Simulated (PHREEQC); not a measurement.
PHREEQC input (ion-association model, phreeqc.dat):

```
SOLUTION 1
  temp 25
  units mg/L
  pH 2.86
  pe 12.5
  Na 41.5
  K 36.8
  Ca 56.3
  Mg 15.3
  Cl 23.8
  S(6) 423 as SO4
  Li 0.479
  Zn 8.32
  Fe(3) 2.33
END
```

Output (species under 1e-12 mol/kgw left out):

```
Initial solution 1.

-----------------------------Solution composition------------------------------

	Elements           Molality       Moles

	Ca                1.406e-03   1.406e-03
	Cl                6.717e-04   6.717e-04
	Fe(3)             4.175e-05   4.175e-05
	K                 9.417e-04   9.417e-04
	Li                6.907e-05   6.907e-05
	Mg                6.297e-04   6.297e-04
	Na                1.806e-03   1.806e-03
	S(6)              4.406e-03   4.406e-03
	Zn                1.274e-04   1.274e-04

----------------------------Description of solution----------------------------

                                       pH  =   2.860
                                       pe  =  12.500
    Specific Conductance (µS/cm,  25°C)  = 1351
                        Density (g/cm³)  =   0.99760
                               Volume (L)  =   1.00302
                        Activity of water  =   1.000
                 Ionic strength (mol/kgw)  =   1.314e-02
                       Mass of water (kg)  =   1.000e+00
                 Total alkalinity (eq/kg)  =  -1.940e-03
                       Temperature (°C)  =  25.00
                  Electrical balance (eq)  =  -3.599e-04
 Percent error, 100*(Cat-|An|)/(Cat+|An|)  =  -2.27
                               Iterations  =   5
                                  Total H  = 1.110143e+02
                                  Total O  = 5.552385e+01

----------------------------Distribution of species----------------------------

                                               Log       Log       Log    mole V
   Species          Molality    Activity  Molality  Activity     Gamma  cm³/mol

   H+              1.526e-03   1.380e-03    -2.816    -2.860    -0.044      0.00
   OH-             8.257e-12   7.331e-12   -11.083   -11.135    -0.052     -4.02
   H2O             5.551e+01   9.998e-01     1.744    -0.000     0.000     18.07
Ca            1.406e-03
   Ca+2            1.119e-03   7.149e-04    -2.951    -3.146    -0.195    -17.89
   CaSO4           2.835e-04   2.844e-04    -3.547    -3.546     0.001      7.50
   CaHSO4+         2.898e-06   2.580e-06    -5.538    -5.588    -0.050     (0)
Cl            6.717e-04
   Cl-             6.716e-04   5.969e-04    -3.173    -3.224    -0.051     18.15
   ZnCl+           1.088e-07   9.682e-08    -6.963    -7.014    -0.051    -13.88
   FeCl+2          2.954e-08   1.877e-08    -7.530    -7.726    -0.197     (0)
   ZnCl2           6.033e-11   6.052e-11   -10.219   -10.218     0.001    102.03
   FeCl2+          5.606e-11   5.005e-11   -10.251   -10.301    -0.049     (0)
Fe(3)         4.175e-05
   FeSO4+          2.861e-05   2.555e-05    -4.543    -4.593    -0.049     (0)
   FeOH+2          7.663e-06   4.871e-06    -5.116    -5.312    -0.197     (0)
   Fe+3            2.574e-06   1.041e-06    -5.589    -5.982    -0.393     (0)
   Fe(SO4)2-       1.404e-06   1.250e-06    -5.853    -5.903    -0.050     (0)
   Fe(OH)2+        1.306e-06   1.168e-06    -5.884    -5.933    -0.049     (0)
   FeHSO4+2        1.503e-07   9.443e-08    -6.823    -7.025    -0.202     (0)
   FeCl+2          2.954e-08   1.877e-08    -7.530    -7.726    -0.197     (0)
   Fe2(OH)2+4      4.095e-09   6.385e-10    -8.388    -9.195    -0.807     (0)
   Fe(OH)3         1.087e-10   1.090e-10    -9.964    -9.963     0.001     (0)
   FeCl2+          5.606e-11   5.005e-11   -10.251   -10.301    -0.049     (0)
   Fe3(OH)4+5      2.842e-12   1.558e-13   -11.546   -12.807    -1.261     (0)
K             9.417e-04
   K+              9.272e-04   8.236e-04    -3.033    -3.084    -0.051      9.08
   KSO4-           1.448e-05   1.295e-05    -4.839    -4.888    -0.049     34.18
Li            6.907e-05
   Li+             6.840e-05   6.129e-05    -4.165    -4.213    -0.048     -1.33
   LiSO4-          6.703e-07   5.985e-07    -6.174    -6.223    -0.049     (0)
Mg            6.297e-04
   Mg+2            4.711e-04   3.034e-04    -3.327    -3.518    -0.191    -21.57
   MgSO4           1.586e-04   1.591e-04    -3.800    -3.798     0.001      5.84
Na            1.806e-03
   Na+             1.786e-03   1.593e-03    -2.748    -2.798    -0.050     -1.36
   NaSO4-          1.998e-05   1.787e-05    -4.699    -4.748    -0.049     14.46
S(6)          4.406e-03
   SO4-2           3.524e-03   2.237e-03    -2.453    -2.650    -0.197     14.83
   HSO4-           3.372e-04   3.002e-04    -3.472    -3.523    -0.050     40.35
   CaSO4           2.835e-04   2.844e-04    -3.547    -3.546     0.001      7.50
   MgSO4           1.586e-04   1.591e-04    -3.800    -3.798     0.001      5.84
   ZnSO4           3.151e-05   3.161e-05    -4.502    -4.500     0.001     21.71
   FeSO4+          2.861e-05   2.555e-05    -4.543    -4.593    -0.049     (0)
   NaSO4-          1.998e-05   1.787e-05    -4.699    -4.748    -0.049     14.46
   KSO4-           1.448e-05   1.295e-05    -4.839    -4.888    -0.049     34.18
   CaHSO4+         2.898e-06   2.580e-06    -5.538    -5.588    -0.050     (0)
   Fe(SO4)2-       1.404e-06   1.250e-06    -5.853    -5.903    -0.050     (0)
   Zn(SO4)2-2      9.145e-07   5.747e-07    -6.039    -6.241    -0.202    -12.73
   LiSO4-          6.703e-07   5.985e-07    -6.174    -6.223    -0.049     (0)
   FeHSO4+2        1.503e-07   9.443e-08    -6.823    -7.025    -0.202     (0)
Zn            1.274e-04
   Zn+2            9.482e-05   6.027e-05    -4.023    -4.220    -0.197    -25.11
   ZnSO4           3.151e-05   3.161e-05    -4.502    -4.500     0.001     21.71
   Zn(SO4)2-2      9.145e-07   5.747e-07    -6.039    -6.241    -0.202    -12.73
   ZnCl+           1.088e-07   9.682e-08    -6.963    -7.014    -0.051    -13.88
   ZnCl2           6.033e-11   6.052e-11   -10.219   -10.218     0.001    102.03
   ZnOH+           5.376e-11   4.786e-11   -10.270   -10.320    -0.050     (0)

------------------------------Saturation indices-------------------------------

  Phase               SI** log IAP   log K(298 K,   1 atm)

  Fe(OH)3(a)       -2.29      2.60    4.89  Fe(OH)3
  Goethite          3.60      2.60   -1.00  FeOOH
  Gypsum           -1.22     -5.80   -4.58  CaSO4:2H2O
  H2(g)           -30.77    -33.87   -3.10  H2
  H2O(g)           -1.50     -0.00    1.50  H2O
  Halite           -7.59     -6.02    1.57  NaCl
  Hematite          9.20      5.20   -4.01  Fe2O3
  Jarosite-K        0.04     -9.17   -9.21  KFe3(SO4)2(OH)6
  O2(g)           -21.75    -24.64   -2.89  O2
  Sylvite          -7.21     -6.31    0.90  KCl
  Zn(OH)2(e)      -10.00      1.50   11.50  Zn(OH)2

**For a gas, SI = log10(fugacity). Fugacity = pressure * phi / 1 atm.
  For ideal gases, phi = 1.
```

No solid was allowed to form. Examples of supersaturated solids here: Hematite (slow to form), Goethite (slow to form). Others may be too. Complexes and solids missing from the database can't appear. Rows of some solids may be left out of the saturation table.
